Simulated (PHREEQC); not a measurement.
Part of a PHREEQC output (ion-association model, phreeqc.dat) (species under 1e-09 mol/kgw left out):

```
Initial solution 1.

-----------------------------Solution composition------------------------------

	Elements           Molality       Moles

	F                 1.940e-02   1.940e-02
	Na                1.800e-02   1.800e-02
	S(6)              2.700e-02   2.700e-02
	Si                2.000e-06   2.000e-06

----------------------------Description of solution----------------------------

                                       pH  =   1.705      Charge balance
                                       pe  =   4.000
    Specific Conductance (µS/cm,  25°C)  = 9980
                        Density (g/cm³)  =   0.99950
                               Volume (L)  =   1.00393
                        Activity of water  =   0.999
                 Ionic strength (mol/kgw)  =   5.353e-02
                       Mass of water (kg)  =   1.000e+00
                 Total alkalinity (eq/kg)  =  -5.540e-02
                       Temperature (°C)  =  25.00
                  Electrical balance (eq)  =  -1.692e-17
 Percent error, 100*(Cat-|An|)/(Cat+|An|)  =  -0.00
                               Iterations  =  11
                                  Total H  = 1.110678e+02
                                  Total O  = 5.561422e+01

----------------------------Distribution of species----------------------------

                                               Log       Log       Log    mole V
   Species          Molality    Activity  Molality  Activity     Gamma  cm³/mol

   H+              2.320e-02   1.974e-02    -1.635    -1.705    -0.070      0.00
   H2O             5.551e+01   9.985e-01     1.744    -0.001     0.000     18.07
F             1.940e-02
   HF              1.849e-02   1.872e-02    -1.733    -1.728     0.005     12.50
   F-              7.836e-04   6.322e-04    -3.106    -3.199    -0.093     -1.13
   HF2-            5.556e-05   4.541e-05    -4.255    -4.343    -0.088     22.25
   NaF             5.159e-06   5.223e-06    -5.287    -5.282     0.005      7.26
   SiF6-2          2.000e-06   9.099e-07    -5.699    -6.041    -0.342     43.33
Na            1.800e-02
   Na+             1.749e-02   1.436e-02    -1.757    -1.843    -0.086     -1.20
   NaSO4-          5.072e-04   4.183e-04    -3.295    -3.379    -0.084     15.52
   NaF             5.159e-06   5.223e-06    -5.287    -5.282     0.005      7.26
S(6)          2.700e-02
   HSO4-           1.365e-02   1.116e-02    -1.865    -1.952    -0.088     40.46
   SO4-2           1.284e-02   5.813e-03    -1.891    -2.236    -0.344     15.27
   NaSO4-          5.072e-04   4.183e-04    -3.295    -3.379    -0.084     15.52
Si            2.000e-06
   SiF6-2          2.000e-06   9.099e-07    -5.699    -6.041    -0.342     43.33

------------------------------Saturation indices-------------------------------

  Phase               SI** log IAP   log K(298 K,   1 atm)

  Chalcedony       -6.66    -10.21   -3.55  SiO2
  H2(g)           -11.46    -14.56   -3.10  H2
  H2O(g)           -1.50     -0.00    1.50  H2O
  O2(g)           -60.37    -63.26   -2.89  O2
  Quartz           -6.23    -10.21   -3.98  SiO2
  SiO2(a)          -7.50    -10.21   -2.71  SiO2

**For a gas, SI = log10(fugacity). Fugacity = pressure * phi / 1 atm.
  For ideal gases, phi = 1.
```

What share of the F does its main species hold, and what mean charge does dissolved F carry?

HF holds 95 % of the F; over all its species the charge per F is -0.04.

Precipitation was switched off in this run. SiF6-2 is the database's only silicon fluoride. Rows of some solids may be left out of the saturation table. The pe isn't typed and stays at its default of 4, so the indices of metals, sulfur and redox gases mean little.
